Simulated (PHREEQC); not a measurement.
Part of a PHREEQC output (ion-association model, phreeqc.dat) (species under 1e-09 mol/kgw left out):

```
Initial solution 1.

-----------------------------Solution composition------------------------------

	Elements           Molality       Moles

	Li                2.800e-03   2.800e-03
	Na                1.580e-02   1.580e-02
	S(6)              1.130e-02   1.130e-02

----------------------------Description of solution----------------------------

                                       pH  =   2.968      Charge balance
                                       pe  =   4.000
    Specific Conductance (µS/cm,  90°C)  = 6515
                        Density (g/cm³)  =   0.96651
                               Volume (L)  =   1.03618
                        Activity of water  =   0.999
                 Ionic strength (mol/kgw)  =   2.744e-02
                       Mass of water (kg)  =   1.000e+00
                 Total alkalinity (eq/kg)  =  -4.000e-03
                       Temperature (°C)  =  90.00
                  Electrical balance (eq)  =  -1.477e-14
 Percent error, 100*(Cat-|An|)/(Cat+|An|)  =  -0.00
                               Iterations  =   6
                                  Total H  = 1.110164e+02
                                  Total O  = 5.555142e+01

----------------------------Distribution of species----------------------------

                                               Log       Log       Log    mole V
   Species          Molality    Activity  Molality  Activity     Gamma  cm³/mol

   H+              1.248e-03   1.076e-03    -2.904    -2.968    -0.064      0.00
   H2O             5.551e+01   9.995e-01     1.744    -0.000     0.000     18.66
Li            2.800e-03
   Li+             2.751e-03   2.329e-03    -2.560    -2.633    -0.072     -2.61
   LiSO4-          4.852e-05   4.077e-05    -4.314    -4.390    -0.076     (0)
Na            1.580e-02
   Na+             1.537e-02   1.289e-02    -1.813    -1.890    -0.077      0.41
   NaSO4-          4.311e-04   3.633e-04    -3.365    -3.440    -0.074      8.94
S(6)          1.130e-02
   SO4-2           8.068e-03   4.011e-03    -2.093    -2.397    -0.304     14.96
   HSO4-           2.752e-03   2.298e-03    -2.560    -2.639    -0.078     41.29
   NaSO4-          4.311e-04   3.633e-04    -3.365    -3.440    -0.074      8.94
   LiSO4-          4.852e-05   4.077e-05    -4.314    -4.390    -0.076     (0)

------------------------------Saturation indices-------------------------------

  Phase               SI** log IAP   log K(363 K,   1 atm)

  H2(g)           -14.20    -17.32   -3.12  H2
  H2O(g)           -0.16     -0.00    0.16  H2O
  O2(g)           -37.41    -40.52   -3.11  O2

**For a gas, SI = log10(fugacity). Fugacity = pressure * phi / 1 atm.
  For ideal gases, phi = 1.
```

### Question
What share of the Li does its main species hold, and what mean charge does dissolved Li carry?

### Answer
Li+ holds 98 % of the Li; over all its species the charge per Li is 0.97.

Precipitation was switched off in this run. At this temperature some constants are extrapolated from 25 °C, and those without enthalpy data are left unchanged. Rows of some solids may be left out of the saturation table. The pe isn't typed and stays at its default of 4, so the indices of metals, sulfur and redox gases mean little. Solids whose constants lack an enthalpy keep their 25 °C log K in the table.
